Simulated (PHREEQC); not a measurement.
Part of a PHREEQC output (ion-association model, wateq4f.dat) (species under 1e-09 mol/kgw left out):

```
Initial solution 1.

-----------------------------Solution composition------------------------------

	Elements           Molality       Moles

	F                 3.020e-01   3.020e-01
	N(-3)             2.400e-02   2.400e-02
	Si                1.200e-02   1.200e-02

----------------------------Description of solution----------------------------

                                       pH  =   2.043      Charge balance
                                       pe  =   4.000
                        Activity of water  =   0.996
                 Ionic strength (mol/kgw)  =   4.675e-02
                       Mass of water (kg)  =   1.000e+00
                 Total alkalinity (eq/kg)  =  -2.780e-01
                       Temperature (°C)  =  82.00
                  Electrical balance (eq)  =  -2.254e-13
 Percent error, 100*(Cat-|An|)/(Cat+|An|)  =  -0.00
                               Iterations  =  11
                                  Total H  = 1.113384e+02
                                  Total O  = 5.550622e+01

----------------------------Distribution of species----------------------------

                                               Log       Log       Log    mole V
   Species          Molality    Activity  Molality  Activity     Gamma  cm³/mol

   H+              1.075e-02   9.049e-03    -1.969    -2.043    -0.075      0.00
   H2O             5.551e+01   9.956e-01     1.744    -0.002     0.000     18.56
F             3.020e-01
   HF              1.937e-01   1.958e-01    -0.713    -0.708     0.005     (0)
   SiF6-2          1.200e-02   5.198e-03    -1.921    -2.284    -0.363     (0)
   H2F2            1.035e-02   1.046e-02    -1.985    -1.980     0.005     (0)
   F-              5.862e-03   4.669e-03    -2.232    -2.331    -0.099     (0)
   HF2-            4.888e-03   3.894e-03    -2.311    -2.410    -0.099     (0)
N(-3)         2.400e-02
   NH4+            2.400e-02   1.933e-02    -1.620    -1.714    -0.094     (0)
   NH3             3.484e-08   3.484e-08    -7.458    -7.458     0.000     (0)
Si            1.200e-02
   SiF6-2          1.200e-02   5.198e-03    -1.921    -2.284    -0.363     (0)
   H4SiO4          3.929e-09   3.972e-09    -8.406    -8.401     0.005     (0)

------------------------------Saturation indices-------------------------------

  Phase               SI** log IAP   log K(355 K,   1 atm)

  Chalcedony       -5.40     -8.40   -3.00  SiO2
  Cristobalite     -5.46     -8.40   -2.94  SiO2
  H2(g)           -12.09    -15.44   -3.36  H2
  H2O(g)           -0.27     -0.00    0.27  H2O
  NH3(g)           -8.27     -7.46    0.81  NH3
  O2(g)           -42.95    -46.05   -3.11  O2
  Quartz           -5.12     -8.40   -3.28  SiO2
  Silicagel        -5.90     -8.40   -2.50  SiO2
  SiO2(a)          -6.08     -8.40   -2.32  SiO2

**For a gas, SI = log10(fugacity). Fugacity = pressure * phi / 1 atm.
  For ideal gases, phi = 1.
```

Q: What share of the F does its main species hold, and what mean charge does dissolved F carry?

A: HF holds 64 % of the F; over all its species the charge per F is -0.12.

This is a speciation only: nothing precipitates in the calculation. wateq4f.dat counts part of the HF as a dimer, H2F2, which phreeqc.dat doesn't know; its constant is uncertain. Constants without temperature data keep their 25 °C values here. SiF6-2 is the database's only silicon fluoride. Rows of some solids may be left out of the saturation table. The pe isn't typed and stays at its default of 4, so the indices of metals, sulfur and redox gases mean little. Solids whose constants lack an enthalpy keep their 25 °C log K in the table.
